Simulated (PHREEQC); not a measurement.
Part of a PHREEQC output (ion-association model, phreeqc.dat) (species under 1e-09 mol/kgw left out):

```
Initial solution 1.

-----------------------------Solution composition------------------------------

	Elements           Molality       Moles

	K                 8.120e-03   8.120e-03
	P                 3.400e-04   3.400e-04

----------------------------Description of solution----------------------------

                                       pH  =  12.350      Charge balance
                                       pe  =   4.000
    Specific Conductance (µS/cm,  10°C)  = 1328
                        Density (g/cm³)  =   1.00014
                               Volume (L)  =   1.00033
                        Activity of water  =   1.000
                 Ionic strength (mol/kgw)  =   8.826e-03
                       Mass of water (kg)  =   1.000e+00
                 Total alkalinity (eq/kg)  =   7.780e-03
                       Temperature (°C)  =  10.00
                  Electrical balance (eq)  =  -1.578e-16
 Percent error, 100*(Cat-|An|)/(Cat+|An|)  =  -0.00
                               Iterations  =  11
                                  Total H  = 1.110198e+02
                                  Total O  = 5.551483e+01

----------------------------Distribution of species----------------------------

                                               Log       Log       Log    mole V
   Species          Molality    Activity  Molality  Activity     Gamma  cm³/mol

   OH-             7.255e-03   6.583e-03    -2.139    -2.182    -0.042     -4.95
   H2O             5.551e+01   9.997e-01     1.744    -0.000     0.000     18.02
K             8.120e-03
   K+              8.118e-03   7.368e-03    -2.091    -2.133    -0.042      8.44
   KHPO4-          1.667e-06   1.520e-06    -5.778    -5.818    -0.040     39.46
P             3.400e-04
   PO4-3           1.846e-04   7.786e-05    -3.734    -4.109    -0.375    -21.61
   HPO4-2          1.537e-04   1.058e-04    -3.813    -3.976    -0.162      7.21
   KHPO4-          1.667e-06   1.520e-06    -5.778    -5.818    -0.040     39.46

------------------------------Saturation indices-------------------------------

  Phase               SI** log IAP   log K(283 K,   1 atm)

  H2(g)           -32.73    -35.78   -3.05  H2
  H2O(g)           -1.91     -0.00    1.91  H2O
  O2(g)           -23.15    -25.91   -2.77  O2

**For a gas, SI = log10(fugacity). Fugacity = pressure * phi / 1 atm.
  For ideal gases, phi = 1.
```

Q: What share of the P does its main species hold, and what mean charge does dissolved P carry?

A: PO4-3 holds 54 % of the P; over all its species the charge per P is -2.54.

No solid was allowed to form. Complexes and solids missing from the database can't appear. Away from 25 °C the constants follow the database's enthalpies or fits; those with neither stay at their 25 °C values. Rows of some solids may be left out of the saturation table. The pe isn't typed and stays at its default of 4, so the indices of metals, sulfur and redox gases mean little. Solids whose constants lack an enthalpy keep their 25 °C log K in the table.
